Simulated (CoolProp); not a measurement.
The fluid at 583.36 K and 0.129 MPa (stagnation) flows isentropically through a choked orifice. The same conditions are run with several fluids, on thermodynamics alone (safety and materials aside).

Model: reference Helmholtz-energy equation of state of each fluid (dodecamethylpentasiloxane (MD3M): Thol 2019; hydrogen sulfide: Lemmon 2006; n-nonane: Lemmon 2006; tetradecamethylhexasiloxane (MD4M): Thol 2019; n-dodecane: Lemmon 2004), in CoolProp.

### Question
Rank dodecamethylpentasiloxane (MD3M), hydrogen sulfide, n-nonane, tetradecamethylhexasiloxane (MD4M), n-dodecane by throat to inlet pressure ratio, highest first.

### Answer
tetradecamethylhexasiloxane (MD4M) (0.618), dodecamethylpentasiloxane (MD3M) (0.613), n-dodecane (0.608), n-nonane (0.604), hydrogen sulfide (0.548)

| fluid | mass flux (kg/(m² s)) | throat temperature (K) |
|---|---|---|
| dodecamethylpentasiloxane (MD3M) | 711 | 579.8 |
| hydrogen sulfide | 227 | 511.4 |
| n-nonane | 408 | 576.3 |
| tetradecamethylhexasiloxane (MD4M) | 782 | 580.2 |
| n-dodecane | 472 | 577.8 |
